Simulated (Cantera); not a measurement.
Input (Python, Cantera) and output of one run.

```python
import numpy as np
import cantera as ct

gas_names = """
    N
""".split()
cond_names = """
    V(cr) V(L) VN(s)
""".split()


def load(file, names, dense=False):
    # The tables refer to 1 bar. Condensed volumes are neglected.
    table = {s.name: s for s in ct.Species.list_from_file(file)}
    out = []
    for n in names:
        d = dict(table[n].input_data)
        d["thermo"] = dict(d["thermo"], **{"reference-pressure": 1e5})
        if dense:
            d["equation-of-state"] = {"model": "constant-volume", "density": "1e6 g/cm^3"}
        out.append(ct.Species.from_dict(d))
    return out


species = {s.name: s for s in load("nasa_gas.yaml", gas_names) + load("nasa_condensed.yaml", cond_names)}
# Each term lists the table entries of one substance; the one whose range holds T is used.
reactions = {
    'V + N(g) = VN':
        [(-1, ['V(cr)', 'V(L)']), (-1, ['N']), (1, ['VN(s)'])],
}


def pick(names, T):
    return next(species[n] for n in names if species[n].thermo.min_temp <= T <= species[n].thermo.max_temp)


results = []
for label, terms in reactions.items():
    print(label)
    print("     T/K   dH/kJ  dS/(J/K)   dG/kJ   log10 K")
    for T in [425, 475, 525, 575, 625, 675, 725, 775]:
        used = [(nu, pick(names, T)) for nu, names in terms]
        dH = sum(nu * s.thermo.h(T) for nu, s in used) / 1e6
        dS = sum(nu * s.thermo.s(T) for nu, s in used) / 1e3
        dG = dH - T * dS / 1e3
        logK = -dG * 1e6 / (ct.gas_constant * T * np.log(10))
        results.append((label, T, dH, dS, dG, logK, [s.name for _, s in used]))
        print(f"{T:8g} {dH:8.1f} {dS:8.1f} {dG:8.1f} {logK:8.2f}")
```

Result:

```
V + N(g) = VN
     T/K   dH/kJ  dS/(J/K)   dG/kJ   log10 K
     425   -690.5   -146.9   -628.1    77.19
     475   -690.6   -147.2   -620.7    68.26
     525   -690.7   -147.3   -613.4    61.02
     575   -690.7   -147.4   -606.0    55.05
     625   -690.7   -147.4   -598.6    50.03
     675   -690.7   -147.3   -591.3    45.75
     725   -690.6   -147.2   -583.9    42.07
     775   -690.6   -147.1   -576.5    38.86
```

Source: NASA polynomial tables (part measured, part estimated), evaluated in Cantera. VN: taken at fixed stoichiometry. Condensed species are held in their standard states even where they would react or evaporate.
